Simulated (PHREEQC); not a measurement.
PHREEQC input (ion-association model, wateq4f.dat):

```
SOLUTION 1
  temp 25
  units mol/kgw
  pH 7 charge
  S(6) 0.05
  Zn 0.028
  Cl 0.186
  Ca 0.038
  Na 0.044
END
```

Output (species under 1e-08 mol/kgw left out):

```
Initial solution 1.

-----------------------------Solution composition------------------------------

	Elements           Molality       Moles

	Ca                3.800e-02   3.800e-02
	Cl                1.860e-01   1.860e-01
	Na                4.400e-02   4.400e-02
	S(6)              5.000e-02   5.000e-02
	Zn                2.800e-02   2.800e-02

----------------------------Description of solution----------------------------

                                       pH  =   1.195      Charge balance
                                       pe  =   4.000
                        Activity of water  =   0.993
                 Ionic strength (mol/kgw)  =   2.958e-01
                       Mass of water (kg)  =   1.000e+00
                 Total alkalinity (eq/kg)  =  -1.100e-01
                       Temperature (°C)  =  25.00
                  Electrical balance (eq)  =   1.711e-14
 Percent error, 100*(Cat-|An|)/(Cat+|An|)  =   0.00
                               Iterations  =  11
                                  Total H  = 1.111224e+02
                                  Total O  = 5.570622e+01

----------------------------Distribution of species----------------------------

                                               Log       Log       Log    mole V
   Species          Molality    Activity  Molality  Activity     Gamma  cm³/mol

   H+              8.154e-02   6.383e-02    -1.089    -1.195    -0.106      0.00
   H2O             5.551e+01   9.930e-01     1.744    -0.003     0.000     18.07
Ca            3.800e-02
   Ca+2            3.054e-02   8.865e-03    -1.515    -2.052    -0.537     (0)
   CaSO4           4.825e-03   5.165e-03    -2.316    -2.287     0.030     (0)
   CaHSO4+         2.632e-03   1.932e-03    -2.580    -2.714    -0.134     (0)
Cl            1.860e-01
   Cl-             1.824e-01   1.244e-01    -0.739    -0.905    -0.166     (0)
   ZnCl+           2.917e-03   2.010e-03    -2.535    -2.697    -0.162     (0)
   ZnCl2           2.446e-04   2.618e-04    -3.612    -3.582     0.030     (0)
   ZnCl3-          5.303e-05   3.654e-05    -4.275    -4.437    -0.162     (0)
   ZnCl4-2         8.782e-06   2.278e-06    -5.056    -5.642    -0.586     (0)
Na            4.400e-02
   Na+             4.336e-02   3.144e-02    -1.363    -1.502    -0.140     (0)
   NaSO4-          6.370e-04   4.602e-04    -3.196    -3.337    -0.141     (0)
S(6)          5.000e-02
   HSO4-           2.582e-02   1.812e-02    -1.588    -1.742    -0.154     (0)
   SO4-2           1.157e-02   2.920e-03    -1.937    -2.535    -0.598     (0)
   CaSO4           4.825e-03   5.165e-03    -2.316    -2.287     0.030     (0)
   ZnSO4           3.839e-03   4.110e-03    -2.416    -2.386     0.030     (0)
   CaHSO4+         2.632e-03   1.932e-03    -2.580    -2.714    -0.134     (0)
   NaSO4-          6.370e-04   4.602e-04    -3.196    -3.337    -0.141     (0)
   Zn(SO4)2-2      3.364e-04   9.756e-05    -3.473    -4.011    -0.538     (0)
Zn            2.800e-02
   Zn+2            2.060e-02   6.003e-03    -1.686    -2.222    -0.536     (0)
   ZnSO4           3.839e-03   4.110e-03    -2.416    -2.386     0.030     (0)
   ZnCl+           2.917e-03   2.010e-03    -2.535    -2.697    -0.162     (0)
   Zn(SO4)2-2      3.364e-04   9.756e-05    -3.473    -4.011    -0.538     (0)
   ZnCl2           2.446e-04   2.618e-04    -3.612    -3.582     0.030     (0)
   ZnCl3-          5.303e-05   3.654e-05    -4.275    -4.437    -0.162     (0)
   ZnCl4-2         8.782e-06   2.278e-06    -5.056    -5.642    -0.586     (0)

------------------------------Saturation indices-------------------------------

  Phase               SI** log IAP   log K(298 K,   1 atm)

  Bianchite        -3.01     -4.77   -1.76  ZnSO4:6H2O
  Goslarite        -2.82     -4.78   -1.96  ZnSO4:7H2O
  Gypsum           -0.01     -4.59   -4.58  CaSO4:2H2O
  H2(g)           -10.39    -13.54   -3.15  H2
  H2O(g)           -1.51     -0.00    1.51  H2O
  Halite           -3.99     -2.41    1.58  NaCl
  Mirabilite       -4.46     -5.57   -1.11  Na2SO4:10H2O
  O2(g)           -62.41    -65.31   -2.89  O2
  Portlandite     -22.47      0.33   22.80  Ca(OH)2
  Thenardite       -5.36     -5.54   -0.18  Na2SO4
  Zincite(c)      -10.97      0.17   11.14  ZnO
  Zincosite        -7.77     -4.76    3.01  ZnSO4
  Zn(OH)2-a       -12.29      0.16   12.45  Zn(OH)2
  Zn(OH)2-b       -11.59      0.16   11.75  Zn(OH)2
  Zn(OH)2-c       -12.04      0.16   12.20  Zn(OH)2
  Zn(OH)2-e       -11.34      0.16   11.50  Zn(OH)2
  Zn(OH)2-g       -11.55      0.16   11.71  Zn(OH)2
  Zn2(OH)2SO4     -12.09     -4.59    7.50  Zn2(OH)2SO4
  Zn2(OH)3Cl      -16.97     -1.77   15.20  Zn2(OH)3Cl
  Zn3O(SO4)2      -28.37     -9.35   19.02  ZnO:2ZnSO4
  Zn4(OH)6SO4     -32.67     -4.27   28.40  Zn4(OH)6SO4
  Zn5(OH)8Cl2     -41.88     -3.38   38.50  Zn5(OH)8Cl2
  ZnCl2           -11.06     -4.03    7.03  ZnCl2
  ZnMetal         -35.98    -10.22   25.76  Zn
  ZnO(a)          -11.14      0.17   11.31  ZnO
  ZnSO4:H2O        -4.19     -4.76   -0.57  ZnSO4:H2O

**For a gas, SI = log10(fugacity). Fugacity = pressure * phi / 1 atm.
  For ideal gases, phi = 1.
```

No solid was allowed to form. Rows of some solids may be left out of the saturation table. The pe isn't typed and stays at its default of 4, so the indices of metals, sulfur and redox gases mean little.
